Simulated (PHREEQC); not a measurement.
Synthetic water in mg/L, 75 °C, pH 6.5, pe 11.3:

```
constituent                  mg/L
-----------------------  --------
Na                         0.0475
K                         0.00143
Ca                          0.118
Mg                        0.00457
Cl                         0.0559
S(6) as SO4                 0.076
Alkalinity as HCO3          0.316
Ba                        0.00389
O(0) (dissolved oxygen)  0.000459
Cd                         0.0249
```

Valence states are taken as typed.

All values are PHREEQC results (ion-association model, phreeqc.dat), not measurements.

Each row changes one thing in this solution. No solid was allowed to form.

| case | ionic strength (mol/kgw) | HCO3- (mol/kgw) | CO2 (mol/kgw) | CdOH+ (mol/kgw) | CO3-2 (mol/kgw) | CaSO4 (mol/kgw) | SI of Otavite (CdCO3) | SI of Barite (BaSO4) |
|---|---|---|---|---|---|---|---|---|
| as made | 1.31e-5 | 4.84e-6 | 3.20e-6 | 1.37e-9 | 1.16e-9 | 5.49e-10 | -3.51 | -4.15 |
| temperature from 75 to 90 °C at the same typed pH | 1.31e-5 | 4.24e-6 | 3.19e-6 | 2.96e-9 | 9.97e-10 | 5.94e-10 | -3.58 | … |
| Ca from 0.118 to 0.059 mg/L | 1.01e-5 | 4.84e-6 | 3.20e-6 | 1.37e-9 | 1.16e-9 | 2.76e-10 | -3.50 | -4.14 |
| pH from 6.5 to 5.5 at the same alkalinity | 1.60e-5 | 8.29e-6 | 5.48e-5 | 1.37e-10 | … | 5.47e-10 | -4.27 | -4.15 |

### Question
Complete the blanks.

### Answer

- temperature from 75 to 90 °C at the same typed pH, SI of Barite (BaSO4): -4.18
- pH from 6.5 to 5.5 at the same alkalinity, CO3-2 (mol/kgw): 2.00e-10

At this temperature some constants are extrapolated from 25 °C, and those without enthalpy data are left unchanged.
